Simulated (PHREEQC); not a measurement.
PHREEQC input (ion-association model, phreeqc.dat):

```
SOLUTION 1
  temp 25
  units mg/L
  pH 1.94
  pe 11.3
  Na 262
  K 1.62
  Ca 41.7
  Mg 1.23
  Cl 39 charge
  S(6) 1390 as SO4
  Fe(3) 27.3
  Zn 6.12
END
```

Output:

```
Initial solution 1.

-----------------------------Solution composition------------------------------

	Elements           Molality       Moles

	Ca                1.042e-03   1.042e-03
	Cl                4.986e-03   4.986e-03  Charge balance
	Fe(3)             4.897e-04   4.897e-04
	K                 4.150e-05   4.150e-05
	Mg                5.068e-05   5.068e-05
	Na                1.142e-02   1.142e-02
	S(6)              1.450e-02   1.450e-02
	Zn                9.379e-05   9.379e-05

----------------------------Description of solution----------------------------

                                       pH  =   1.940
                                       pe  =  11.300
    Specific Conductance (µS/cm,  25°C)  = 6268
                        Density (g/cm³)  =   0.99856
                               Volume (L)  =   1.00337
                        Activity of water  =   0.999
                 Ionic strength (mol/kgw)  =   3.569e-02
                       Mass of water (kg)  =   1.000e+00
                 Total alkalinity (eq/kg)  =  -1.966e-02
                       Temperature (°C)  =  25.00
                  Electrical balance (eq)  =   1.074e-14
 Percent error, 100*(Cat-|An|)/(Cat+|An|)  =   0.00
                               Iterations  =   8
                                  Total H  = 1.110311e+02
                                  Total O  = 5.556421e+01

----------------------------Distribution of species----------------------------

                                               Log       Log       Log    mole V
   Species          Molality    Activity  Molality  Activity     Gamma  cm³/mol

   H+              1.324e-02   1.148e-02    -1.878    -1.940    -0.062      0.00
   OH-             1.057e-12   8.809e-13   -11.976   -12.055    -0.079     -3.92
   H2O             5.551e+01   9.992e-01     1.744    -0.000     0.000     18.07
Ca            1.042e-03
   Ca+2            7.431e-04   3.826e-04    -3.129    -3.417    -0.288    -17.70
   CaSO4           2.743e-04   2.766e-04    -3.562    -3.558     0.004      7.50
   CaHSO4+         2.484e-05   2.088e-05    -4.605    -4.680    -0.076     (0)
   CaOH+           6.577e-15   5.526e-15   -14.182   -14.258    -0.076     (0)
Cl            4.986e-03
   Cl-             4.983e-03   4.164e-03    -2.302    -2.381    -0.078     18.22
   FeCl+2          1.858e-06   9.438e-07    -5.731    -6.025    -0.294     (0)
   ZnCl+           4.199e-07   3.515e-07    -6.377    -6.454    -0.077    -13.91
   FeCl2+          2.079e-08   1.755e-08    -7.682    -7.756    -0.074     (0)
   ZnCl2           1.520e-09   1.533e-09    -8.818    -8.815     0.004    102.03
   ZnCl3-          8.553e-12   7.160e-12   -11.068   -11.145    -0.077     16.86
   FeCl3           7.250e-12   7.309e-12   -11.140   -11.136     0.004     (0)
   ZnOHCl          3.733e-13   3.763e-13   -12.428   -12.424     0.004     (0)
   ZnCl4-2         2.941e-14   1.494e-14   -13.531   -13.826    -0.294    145.87
Fe(3)         4.897e-04
   FeSO4+          3.963e-04   3.346e-04    -3.402    -3.476    -0.074     (0)
   Fe(SO4)2-       3.541e-05   2.976e-05    -4.451    -4.526    -0.076     (0)
   Fe+3            2.703e-05   7.506e-06    -4.568    -5.125    -0.556     (0)
   FeHSO4+2        2.063e-05   1.029e-05    -4.685    -4.988    -0.302     (0)
   FeOH+2          8.302e-06   4.218e-06    -5.081    -5.375    -0.294     (0)
   FeCl+2          1.858e-06   9.438e-07    -5.731    -6.025    -0.294     (0)
   Fe(OH)2+        1.435e-07   1.215e-07    -6.843    -6.915    -0.072     (0)
   FeCl2+          2.079e-08   1.755e-08    -7.682    -7.756    -0.074     (0)
   Fe2(OH)2+4      7.752e-09   4.788e-10    -8.111    -9.320    -1.209     (0)
   FeCl3           7.250e-12   7.309e-12   -11.140   -11.136     0.004     (0)
   Fe(OH)3         1.352e-12   1.363e-12   -11.869   -11.866     0.004     (0)
   Fe3(OH)4+5      9.428e-13   1.216e-14   -12.026   -13.915    -1.890     (0)
   Fe(OH)4-        1.277e-19   1.082e-19   -18.894   -18.966    -0.072     (0)
H(0)          4.650e-30
   H2              2.325e-30   2.344e-30   -29.634   -29.630     0.004     28.61
K             4.150e-05
   K+              4.037e-05   3.368e-05    -4.394    -4.473    -0.079      9.14
   KSO4-           1.136e-06   9.621e-07    -5.945    -6.017    -0.072     34.25
Mg            5.068e-05
   Mg+2            3.388e-05   1.777e-05    -4.470    -4.750    -0.280    -21.39
   MgSO4           1.680e-05   1.694e-05    -4.775    -4.771     0.004      5.84
   MgOH+           6.578e-15   5.616e-15   -14.182   -14.251    -0.069     (0)
Na            1.142e-02
   Na+             1.119e-02   9.437e-03    -1.951    -2.025    -0.074     -1.26
   NaSO4-          2.270e-04   1.923e-04    -3.644    -3.716    -0.072     15.13
   NaOH            8.245e-25   8.313e-25   -24.084   -24.080     0.004     (0)
O(0)          1.502e-33
   O2              7.512e-34   7.574e-34   -33.124   -33.121     0.004     30.40
S(6)          1.450e-02
   SO4-2           8.029e-03   4.065e-03    -2.095    -2.391    -0.296     15.11
   HSO4-           5.401e-03   4.538e-03    -2.268    -2.343    -0.076     40.42
   FeSO4+          3.963e-04   3.346e-04    -3.402    -3.476    -0.074     (0)
   CaSO4           2.743e-04   2.766e-04    -3.562    -3.558     0.004      7.50
   NaSO4-          2.270e-04   1.923e-04    -3.644    -3.716    -0.072     15.13
   Fe(SO4)2-       3.541e-05   2.976e-05    -4.451    -4.526    -0.076     (0)
   ZnSO4           2.964e-05   2.989e-05    -4.528    -4.524     0.004     21.71
   CaHSO4+         2.484e-05   2.088e-05    -4.605    -4.680    -0.076     (0)
   FeHSO4+2        2.063e-05   1.029e-05    -4.685    -4.988    -0.302     (0)
   MgSO4           1.680e-05   1.694e-05    -4.775    -4.771     0.004      5.84
   Zn(SO4)2-2      1.981e-06   9.877e-07    -5.703    -6.005    -0.302    -12.28
   KSO4-           1.136e-06   9.621e-07    -5.945    -6.017    -0.072     34.25
Zn            9.379e-05
   Zn+2            6.174e-05   3.136e-05    -4.209    -4.504    -0.294    -24.93
   ZnSO4           2.964e-05   2.989e-05    -4.528    -4.524     0.004     21.71
   Zn(SO4)2-2      1.981e-06   9.877e-07    -5.703    -6.005    -0.302    -12.28
   ZnCl+           4.199e-07   3.515e-07    -6.377    -6.454    -0.077    -13.91
   ZnCl2           1.520e-09   1.533e-09    -8.818    -8.815     0.004    102.03
   ZnCl3-          8.553e-12   7.160e-12   -11.068   -11.145    -0.077     16.86
   ZnOH+           3.562e-12   2.993e-12   -11.448   -11.524    -0.076     (0)
   ZnOHCl          3.733e-13   3.763e-13   -12.428   -12.424     0.004     (0)
   ZnCl4-2         2.941e-14   1.494e-14   -13.531   -13.826    -0.294    145.87
   Zn(OH)2         2.966e-18   2.991e-18   -17.528   -17.524     0.004     (0)
   Zn(OH)3-        9.795e-28   8.231e-28   -27.009   -27.085    -0.076     (0)
   Zn(OH)4-2       2.277e-38   1.135e-38   -37.643   -37.945    -0.302     (0)

------------------------------Saturation indices-------------------------------

  Phase               SI** log IAP   log K(298 K,   1 atm)

  Fe(OH)3(a)       -4.20      0.69    4.89  Fe(OH)3
  Goethite          1.69      0.69   -1.00  FeOOH
  Gypsum           -1.23     -5.81   -4.58  CaSO4:2H2O
  H2(g)           -26.53    -29.63   -3.10  H2
  H2O(g)           -1.50     -0.00    1.50  H2O
  Halite           -5.98     -4.41    1.57  NaCl
  Hematite          5.40      1.39   -4.01  Fe2O3
  Jarosite-K       -3.78    -12.99   -9.21  KFe3(SO4)2(OH)6
  O2(g)           -30.23    -33.12   -2.89  O2
  Sylvite          -7.75     -6.85    0.90  KCl
  Zn(OH)2(e)      -12.12     -0.62   11.50  Zn(OH)2

**For a gas, SI = log10(fugacity). Fugacity = pressure * phi / 1 atm.
  For ideal gases, phi = 1.
```

No solid was allowed to form. Saturation is exceeded, for instance for Hematite (slow to form), Goethite (slow to form); the values hold only as long as no solid forms. Species that the database lacks are ignored. Rows of some solids may be left out of the saturation table.
